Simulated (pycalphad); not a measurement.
An equivalent pycalphad script:

```python
from pycalphad import Database, equilibrium, calculate, variables as v
import numpy as np
db = Database('COST507.tdb')
comps = ['AL', 'N', 'VA']
phases = ['ALN', 'FCC_A1', 'GAS', 'LIQUID']
eq = equilibrium(db, comps, phases, {v.X('N'): 0.0507, v.T: np.arange(1850, 499, -75), v.P: 101325, v.N: 1}, output=['HM', 'SM'])
```

CALPHAD calculation (pycalphad, COST 507 light-alloy database (1999)), 1 atm. These are 1990s assessments: newer ones move some temperatures and phases. Phase fractions are per mole of atoms. Kinetics are ignored, which matters at the lower temperatures.

Results at three of the temperatures:

```
T = 1850.00 K, P = 101325 Pa, N = 1 mol of atoms
G = -124715 J/mol, H = 39638 J/mol, S = 88.84 J/(mol K)  (SER reference)
chemical potentials (J/mol): Al -114420, N -317478
phase             fraction      x(Al)       x(N)
LIQUID              0.9004     0.9990     0.0010
ALN                 0.0996     0.5000     0.5000
```

```
T = 875.00 K, P = 101325 Pa, N = 1 mol of atoms
G = -48640 J/mol, H = -341 J/mol, S = 55.20 J/(mol K)  (SER reference)
chemical potentials (J/mol): Al -34404, N -315183
phase             fraction      x(Al)       x(N)
FCC_A1              0.8986     1.0000      1e-14
ALN                 0.1014     0.5000     0.5000
```

```
T = 725.00 K, P = 101325 Pa, N = 1 mol of atoms
G = -40777 J/mol, H = -4861 J/mol, S = 49.54 J/(mol K)  (SER reference)
chemical potentials (J/mol): Al -26159, N -314482
phase             fraction      x(Al)       x(N)
FCC_A1              0.8986     1.0000      1e-14
ALN                 0.1014     0.5000     0.5000
```

Changes of the phase set, refined by bisection:

```csv
T (°C),phases above,phases below
660.2,ALN + LIQUID,ALN + FCC_A1
```

Database names, with the compositions (at.%) that they take in these runs: ALN: Al 50 N 50. FCC_A1 is fcc.
